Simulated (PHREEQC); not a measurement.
0.23 mol of Pyrite (FeS2) reacts with 1 kg of water at 25 °C by the database's rate law, with log area 1.5 (m² per mol), exponents 0.67, 0.5 (O2) and -0.11 (H+). O2 is buffered at 0.21 atm. The system is closed to CO2. Only these solids could form: Fe(OH)3(a).

All values are PHREEQC results (ion-association model, phreeqc.dat), not measurements.

**Question.** Predict pH, dissolved Fe (mol/kgw), dissolved S (mol/kgw) at time (s) = 12600, 79200, 500000, 792000, 5000000.

**Answer.** 
```json
[
 {"time (s)": "12600", "pH": "4.04", "dissolved Fe (mol/kgw)": "2.02e-5", "dissolved S (mol/kgw)": "5.95e-5"},
 {"time (s)": "79200", "pH": "3.45", "dissolved Fe (mol/kgw)": "0.000150", "dissolved S (mol/kgw)": "0.000316"},
 {"time (s)": "500000", "pH": "2.95", "dissolved Fe (mol/kgw)": "0.000866", "dissolved S (mol/kgw)": "0.00173"},
 {"time (s)": "792000", "pH": "2.83", "dissolved Fe (mol/kgw)": "0.00133", "dissolved S (mol/kgw)": "0.00265"},
 {"time (s)": "5000000", "pH": "2.30", "dissolved Fe (mol/kgw)": "0.00726", "dissolved S (mol/kgw)": "0.0145"}
]
```
